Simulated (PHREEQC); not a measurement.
PHREEQC input (ion-association model, wateq4f.dat):

```
SOLUTION 1
  temp 20
  units mol/kgw
  pH 7 charge
  F 0.1838
  N(-3) 0.0206
  Si 0.0013
END
```

Output (species under 1e-12 mol/kgw left out):

```
Initial solution 1.

-----------------------------Solution composition------------------------------

	Elements           Molality       Moles

	F                 1.838e-01   1.838e-01
	N(-3)             2.060e-02   2.060e-02
	Si                1.300e-03   1.300e-03

----------------------------Description of solution----------------------------

                                       pH  =   2.335      Charge balance
                                       pe  =   4.000
                        Activity of water  =   0.997
                 Ionic strength (mol/kgw)  =   2.716e-02
                       Mass of water (kg)  =   1.000e+00
                 Total alkalinity (eq/kg)  =  -1.632e-01
                       Temperature (°C)  =  20.00
                  Electrical balance (eq)  =  -3.913e-12
 Percent error, 100*(Cat-|An|)/(Cat+|An|)  =  -0.00
                               Iterations  =  18
                                  Total H  = 1.112528e+02
                                  Total O  = 5.550622e+01

----------------------------Distribution of species----------------------------

                                               Log       Log       Log    mole V
   Species          Molality    Activity  Molality  Activity     Gamma  cm³/mol

   H+              5.258e-03   4.621e-03    -2.279    -2.335    -0.056      0.00
   OH-             1.721e-12   1.465e-12   -11.764   -11.834    -0.070     (0)
   H2O             5.551e+01   9.971e-01     1.744    -0.001     0.000     18.05
F             1.838e-01
   HF              9.281e-02   9.339e-02    -1.032    -1.030     0.003     (0)
   H2F2            2.699e-02   2.716e-02    -1.569    -1.566     0.003     (0)
   F-              1.731e-02   1.473e-02    -1.762    -1.832    -0.070     (0)
   HF2-            5.948e-03   5.062e-03    -2.226    -2.296    -0.070     (0)
   SiF6-2          1.300e-03   7.103e-04    -2.886    -3.149    -0.263     (0)
N(-3)         2.060e-02
   NH4+            2.060e-02   1.764e-02    -1.686    -1.754    -0.067     (0)
   NH3             1.518e-09   1.518e-09    -8.819    -8.819     0.000     (0)
Si            1.300e-03
   SiF6-2          1.300e-03   7.103e-04    -2.886    -3.149    -0.263     (0)

------------------------------Saturation indices-------------------------------

  Phase               SI** log IAP   log K(293 K,   1 atm)

  Chalcedony       -9.59    -13.20   -3.61  SiO2
  Cristobalite     -9.55    -13.20   -3.66  SiO2
  H2(g)           -12.67    -15.80   -3.13  H2
  H2O(g)           -1.64     -0.00    1.64  H2O
  NH3(g)          -10.69     -8.82    1.87  NH3
  O2(g)           -59.57    -62.43   -2.85  O2
  Quartz           -9.15    -13.20   -4.06  SiO2
  Silicagel       -10.13    -13.20   -3.07  SiO2
  SiO2(a)         -10.45    -13.20   -2.75  SiO2

**For a gas, SI = log10(fugacity). Fugacity = pressure * phi / 1 atm.
  For ideal gases, phi = 1.
```

This is a speciation only: nothing precipitates in the calculation. Species that the database lacks are ignored. wateq4f.dat counts part of the HF as a dimer, H2F2, which phreeqc.dat doesn't know; its constant is uncertain. SiF6-2 is the database's only silicon fluoride. Rows of some solids may be left out of the saturation table. The pe isn't typed and stays at its default of 4, so the indices of metals, sulfur and redox gases mean little.
